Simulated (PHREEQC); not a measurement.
A made-up water analysis in mmol/kgw, 25 °C, pH 2.54, pe 10.3:

| constituent | mmol/kgw |
|---|---|
| Na | 1.3 |
| K | 3.2 |
| Ca | 12 |
| Mg | 1.56 |
| Cl | 3.42 |
| S(6) | 16.4 |
| Ba | 0.02 |

Valence states are taken as typed.

Equilibrium calculation in PHREEQC: ion-association model, wateq4f.dat.

Task: The ionic strength comes out as 0.0452 mol/kgw. What activity coefficients do KSO4-, Ca+2, Cl-, Ba+2, Mg+2 get?

Result: KSO4- 0.83, Ca+2 0.49, Cl- 0.82, Ba+2 0.48, Mg+2 0.50.

No solid was allowed to form. Examples of supersaturated solids here: Barite. Others may be too.
